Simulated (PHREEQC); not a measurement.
Part of a PHREEQC output (ion-association model, phreeqc.dat) (species under 1e-09 mol/kgw left out):

```
Initial solution 1.

-----------------------------Solution composition------------------------------

	Elements           Molality       Moles

	Cu(2)             3.500e-03   3.500e-03
	Mn(2)             4.800e-01   4.800e-01
	S(6)              7.335e-01   7.335e-01

----------------------------Description of solution----------------------------

                                       pH  =   0.952      Charge balance
                                       pe  =   4.000
    Specific Conductance (µS/cm,  25°C)  = 64695
                        Density (g/cm³)  =   1.07525
                               Volume (L)  =   1.02075
                        Activity of water  =   0.980
                 Ionic strength (mol/kgw)  =   1.187e+00
                       Mass of water (kg)  =   1.000e+00
                 Total alkalinity (eq/kg)  =  -5.000e-01
                       Temperature (°C)  =  25.00
                  Electrical balance (eq)  =  -4.549e-13
 Percent error, 100*(Cat-|An|)/(Cat+|An|)  =  -0.00
                               Iterations  =  12
                                  Total H  = 1.115124e+02
                                  Total O  = 5.844022e+01

----------------------------Distribution of species----------------------------

                                               Log       Log       Log    mole V
   Species          Molality    Activity  Molality  Activity     Gamma  cm³/mol

   H+              1.512e-01   1.117e-01    -0.820    -0.952    -0.132      0.00
   H2O             5.551e+01   9.801e-01     1.744    -0.009     0.000     18.07
Cu(2)         3.500e-03
   Cu+2            1.935e-03   3.807e-04    -2.713    -3.419    -0.706    -25.01
   CuSO4           1.565e-03   2.056e-03    -2.806    -2.687     0.119     13.09
Mn(2)         4.800e-01
   Mn+2            2.817e-01   5.541e-02    -0.550    -1.256    -0.706    -15.78
   MnSO4           1.983e-01   2.606e-01    -0.703    -0.584     0.119     22.54
S(6)          7.335e-01
   HSO4-           3.488e-01   2.872e-01    -0.457    -0.542    -0.084     41.17
   MnSO4           1.983e-01   2.606e-01    -0.703    -0.584     0.119     22.54
   SO4-2           1.848e-01   2.645e-02    -0.733    -1.578    -0.844     18.51
   CuSO4           1.565e-03   2.056e-03    -2.806    -2.687     0.119     13.09

------------------------------Saturation indices-------------------------------

  Phase               SI** log IAP   log K(298 K,   1 atm)

  H2(g)            -9.95    -13.05   -3.10  H2
  H2O(g)           -1.51     -0.01    1.50  H2O
  Hausmannite     -49.22     11.81   61.03  Mn3O4
  Manganite       -19.76      5.58   25.34  MnOOH
  O2(g)           -63.40    -66.29   -2.89  O2
  Pyrochroite     -14.57      0.63   15.20  Mn(OH)2
  Pyrolusite      -30.85     10.53   41.38  MnO2:H2O

**For a gas, SI = log10(fugacity). Fugacity = pressure * phi / 1 atm.
  For ideal gases, phi = 1.
```

Q: What share of the Cu does its main species hold, and what mean charge does dissolved Cu carry?

A: Cu+2 holds 55 % of the Cu; over all its species the charge per Cu is 1.11.

This is a speciation only: nothing precipitates in the calculation. The ionic strength is past about 0.7 mol/kgw, beyond the range of this activity model, so the values are rough. Species that the database lacks are ignored. Rows of some solids may be left out of the saturation table. The pe isn't typed and stays at its default of 4, so the indices of metals, sulfur and redox gases mean little.
